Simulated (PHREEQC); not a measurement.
PHREEQC input (ion-association model, phreeqc.dat):

```
SOLUTION 1
  temp 25
  units mol/kgw
  pH 7 charge
  Cl 1.6
  Fe(2) 0.8
END
```

Output:

```
Initial solution 1.

-----------------------------Solution composition------------------------------

	Elements           Molality       Moles

	Cl                1.600e+00   1.600e+00
	Fe(2)             8.000e-01   8.000e-01

----------------------------Description of solution----------------------------

                                       pH  =   5.189      Charge balance
                                       pe  =   4.000
    Specific Conductance (µS/cm,  25°C)  = 77776
                        Density (g/cm³)  =   1.08173
                               Volume (L)  =   1.01818
                        Activity of water  =   0.961
                 Ionic strength (mol/kgw)  =   2.145e+00
                       Mass of water (kg)  =   1.000e+00
                 Total alkalinity (eq/kg)  =   1.891e-12
                       Temperature (°C)  =  25.00
                  Electrical balance (eq)  =   4.157e-10
 Percent error, 100*(Cat-|An|)/(Cat+|An|)  =   0.00
                               Iterations  =   6
                                  Total H  = 1.110125e+02
                                  Total O  = 5.550623e+01

----------------------------Distribution of species----------------------------

                                               Log       Log       Log    mole V
   Species          Molality    Activity  Molality  Activity     Gamma  cm³/mol

   H+              8.926e-06   6.464e-06    -5.049    -5.189    -0.140      0.00
   OH-             2.857e-09   1.505e-09    -8.544    -8.822    -0.278     -0.42
   H2O             5.551e+01   9.614e-01     1.744    -0.017     0.000     18.07
Cl            1.600e+00
   Cl-             1.472e+00   8.560e-01     0.168    -0.068    -0.236     19.33
   FeCl+           1.277e-01   1.353e-01    -0.894    -0.869     0.025     (0)
Fe(2)         8.000e-01
   Fe+2            6.723e-01   1.145e-01    -0.172    -0.941    -0.769    -19.70
   FeCl+           1.277e-01   1.353e-01    -0.894    -0.869     0.025     (0)
   FeOH+           8.923e-06   5.385e-06    -5.049    -5.269    -0.219     (0)
   Fe(OH)2         4.160e-12   6.816e-12   -11.381   -11.166     0.214     (0)
   Fe(OH)3-        6.241e-17   3.766e-17   -16.205   -16.424    -0.219     (0)
H(0)          3.611e-22
   H2              1.805e-22   2.958e-22   -21.743   -21.529     0.214     28.61
O(0)          0.000e+00
   O2              0.000e+00   0.000e+00   -49.571   -49.356     0.214     30.40

------------------------------Saturation indices-------------------------------

  Phase               SI** log IAP   log K(298 K,   1 atm)

  H2(g)           -18.43    -21.53   -3.10  H2
  H2O(g)           -1.52     -0.02    1.50  H2O
  O2(g)           -46.46    -49.36   -2.89  O2

**For a gas, SI = log10(fugacity). Fugacity = pressure * phi / 1 atm.
  For ideal gases, phi = 1.
```

Precipitation was switched off in this run. The ionic strength is past about 0.7 mol/kgw, beyond the range of this activity model, so the values are rough. Rows of some solids may be left out of the saturation table. The pe isn't typed and stays at its default of 4, so the indices of metals, sulfur and redox gases mean little. The printed conductance leaves out ions that have no diffusion coefficient in the database.
